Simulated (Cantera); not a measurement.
Input: 1 mol SiF4, 0.089 mol C3H8, a varied amount of H2, 0.052 mol C2H4, equilibrated at 0.360 bar.

Equilibrium computed with Cantera from the NASA thermochemical tables; the gas is ideal and each condensed phase is pure. Candidate condensed phases: C, C6H6, C7H8, C8H18, Si, SiC; 113 gas species. The tables' values for SiF2, SiF3 are old estimates. Equilibrium is a limit: real reactors are often held back by kinetics, nucleation or transport.

### Question
What condenses at these points (T in K, n(H2) in mol): (2400, 960); (1800, 390); (2100, 160); (1050, 100); (1050, 620); (1350, 160)?

### Answer
```
T (K)  n(H2) in mol  condensed phases  Si condensed (%)
-----  ------------  ----------------  ----------------
2400            960          gas only               0.0
1800            390               SiC              34.8
2100            160               SiC              30.2
1050            100          gas only               0.0
1050            620          gas only               0.0
1350            160           C + SiC               3.8
```
